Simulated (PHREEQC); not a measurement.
PHREEQC input (ion-association model, wateq4f.dat):

```
SOLUTION_MASTER_SPECIES
  An  An-  0  An  62.0  # stands for a non-complexing anion
SOLUTION_SPECIES
  An- = An-
    -log_k 0
    -gamma 3.0 0
PHASES
  Fix_H+
    H+ = H+
    -log_k 0
SOLUTION 1
  temp 25
  units mmol/kgw
  pH 7 charge
  Cl 2.8168
  Mg 1.4
  Ca 0.0014
  Pb 0.007
  Na 300
  An 300
END
SELECTED_OUTPUT 1
  -reset false
  -pH true
  -pe true
  -ionic_strength true
  -water true
  -totals Ca Cl Mg Na Pb
  -molalities Hfo_wOH Hfo_wOH2+ Hfo_wO- Hfo_sOH Hfo_sOH2+ Hfo_sO- Hfo_sOHCa+2 Hfo_wOCa+ Hfo_sOPb+ Hfo_wOPb+
    Hfo_wOMg+
  -saturation_indices Brucite Portlandite Litharge Cotunnite Laurionite Halite
USER_PUNCH 1
  -headings sigma psi
  10 PUNCH EDL("sigma", "Hfo"), EDL("psi", "Hfo")
PRINT
  -reset false
USE solution 1
SURFACE 1
  Hfo_wOH 0.000741573 600 0.33
  Hfo_sOH 1.85393e-05
EQUILIBRIUM_PHASES 1
  Fix_H+ -3 HAn 10
    -force_equality true
  O2(g) -0.68 10
END
# ... the last block is repeated for the other 16 points of pH, with NaOH or the acid as the point needs
```

Selected output (columns that matter, 17 of 17 rows; pH added in front):

```
pH	mu	Ca	Mg	Na	Pb	m_Hfo_wOH	m_Hfo_wOH2+	si_Brucite	si_Portlandite	si_Litharge	si_Cotunnite	si_Halite	sigma	psi
3	0.30588	1.4e-06	0.0014	0.3	6.9184e-06	4.9353e-06	0.00073664	-14.206	-23.204	-12.437	-6.3784	-4.9634	0.36797	0.12518
3.5	0.305	1.4e-06	0.0014	0.3	6.2922e-06	1.5023e-05	0.00072654	-13.206	-22.203	-11.478	-6.4192	-4.9632	0.36293	0.12455
4	0.3047	1.4e-06	0.0014	0.3	3.6417e-06	4.243e-05	0.00069908	-12.206	-21.203	-10.715	-6.6566	-4.9631	0.34927	0.12264
4.5	0.30457	1.4e-06	0.0014	0.3	8.8591e-07	0.00010271	0.00063847	-11.206	-20.203	-10.329	-7.2705	-4.9631	0.31917	0.1181
5	0.3045	1.4e-06	0.0014	0.3	1.2524e-07	0.00019895	0.00054093	-10.206	-19.203	-10.179	-8.1203	-4.9631	0.27029	0.10977
5.5	0.30443	1.3999e-06	0.0014	0.3	1.6317e-08	0.00031001	0.00042635	-9.2057	-18.203	-10.065	-9.0061	-4.963	0.21188	0.097703
6	0.30436	1.3996e-06	0.0013998	0.3	2.197e-09	0.0004101	0.0003192	-8.2057	-17.203	-9.9378	-9.879	-4.963	0.15551	0.082749
6.5	0.30431	1.3982e-06	0.0013987	0.3	3.0707e-10	0.0004852	0.00023177	-7.206	-16.204	-9.7992	-10.74	-4.963	0.10725	0.065714
7	0.30425	1.3918e-06	0.0013908	0.3	4.5483e-11	0.0005302	0.00016259	-6.2085	-15.206	-9.6496	-11.591	-4.963	0.068757	0.047523
7.5	0.30412	1.3696e-06	0.0013482	0.30003	8.4567e-12	0.00052764	9.4915e-05	-5.222	-14.213	-9.441	-12.382	-4.9629	0.042419	0.031649
8	0.30403	1.3467e-06	0.0012414	0.30027	3.0643e-12	0.00042207	3.1566e-05	-4.2578	-13.22	-9.0351	-12.976	-4.9626	0.032194	0.024619
8.5	0.30391	1.3476e-06	0.0011256	0.3005	2.5838e-12	0.00024073	6.0246e-06	-3.3005	-12.22	-8.412	-13.353	-4.9622	0.030158	0.023166
9	0.30385	1.3578e-06	0.0010501	0.30067	4.644e-12	0.00010194	8.2404e-07	-2.3311	-11.216	-7.6249	-13.566	-4.9619	0.029401	0.022622
9.5	0.30384	1.3657e-06	0.001016	0.30077	1.6108e-11	3.6262e-05	9.3777e-08	-1.3468	-10.214	-6.721	-13.662	-4.9618	0.028988	0.022323
10	0.30392	1.369e-06	0.0010037	0.30091	9.969e-11	1.2e-05	9.8985e-09	-0.3566	-9.2129	-5.7598	-13.701	-4.9616	0.028686	0.022102
10.5	0.30421	1.3695e-06	0.0010001	0.30126	1.0522e-09	3.9067e-06	1.0352e-09	0.6279	-8.2135	-4.784	-13.725	-4.9612	0.028143	0.021697
11	0.30513	1.3674e-06	0.0010003	0.30236	2.0013e-08	1.3005e-06	1.1379e-10	1.5866	-7.2164	-3.8268	-13.768	-4.9598	0.026665	0.020587
```

Along this series the solution becomes supersaturated in solids that the run did not let form, among them Brucite. Complexes and solids missing from the database can't appear. The oxide is taken as insoluble; below pH 4 it would dissolve.
